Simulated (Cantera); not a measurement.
Cantera with NASA thermochemical tables; ideal gases at 1 bar, condensed phases pure. Values are per mole of reaction as written; species without (g) are pure solids or liquids, kept so even where they would boil at 1 bar.

Question: Between 300 and 1323 K, where is each reaction favourable under standard conditions?
- 3 PbO(g) + 3 I2(g) ⇌ 3 PbI2(g) + O3(g)
- PbO ⇌ Pb + O(g)
- I2(g) + Pb ⇌ PbI2

Answer: 
- 3 PbO(g) + 3 I2(g) ⇌ 3 PbI2(g) + O3(g): ΔG° is -211 kJ at 300 K and -25 kJ at 1323 K; it stays negative (K > 1). ΔH° is -262 kJ and ΔS° -179 J/K at 1323 K.
- PbO ⇌ Pb + O(g): ΔG° is 421 kJ at 300 K and 258 kJ at 1323 K; it stays positive (K < 1). ΔH° is 441 kJ and ΔS° 138 J/K at 1323 K.
- I2(g) + Pb ⇌ PbI2: ΔG° is -193 kJ at 300 K and -75 kJ at 1323 K; it stays negative (K > 1). ΔH° is -187 kJ and ΔS° -85 J/K at 1323 K.
